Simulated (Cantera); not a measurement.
**Dilute partial oxidation**

A perfectly stirred reactor is fed with 0.216 % C2H6, 1.47 % O2, 98.3 % N2, equivalence ratio 0.51, at 3.40 bar; it is held at 1325 K, and followed from long to short residence time.

Computed with Cantera and GRI-Mech 3.0 (53 species, 325 reactions).

| τ (s) | x C2H6 | x O2 | x HCN | x H2O | x H2 |
|---|---|---|---|---|---|
| 3.7 | 1.77e-7 | 0.00718 | 3.49e-10 | 0.00647 | 6.37e-7 |
| 1.9 | 2.78e-7 | 0.00718 | 5.27e-10 | 0.00647 | 1.00e-6 |
| 0.99 | 4.30e-7 | 0.00719 | 7.42e-10 | 0.00647 | 1.58e-6 |
| 0.51 | 6.65e-7 | 0.00720 | 9.70e-10 | 0.00646 | 2.54e-6 |
| 0.26 | 1.03e-6 | 0.00722 | 1.17e-9 | 0.00646 | 4.14e-6 |
| 0.13 | 1.59e-6 | 0.00725 | 1.35e-9 | 0.00644 | 6.88e-6 |
| 0.069 | 2.34e-6 | 0.00729 | 1.54e-9 | 0.00643 | 1.10e-5 |
| 0.035 | 3.55e-6 | 0.00736 | 1.98e-9 | 0.00641 | 1.82e-5 |
| 0.018 | 5.35e-6 | 0.00746 | 3.05e-9 | 0.00637 | 2.99e-5 |
| 0.0094 | 8.10e-6 | 0.00761 | 5.52e-9 | 0.00632 | 4.86e-5 |
| 0.0048 | 1.28e-5 | 0.00783 | 1.12e-8 | 0.00624 | 8.12e-5 |
x: mole fraction; the columns are a selection and need not sum to one.
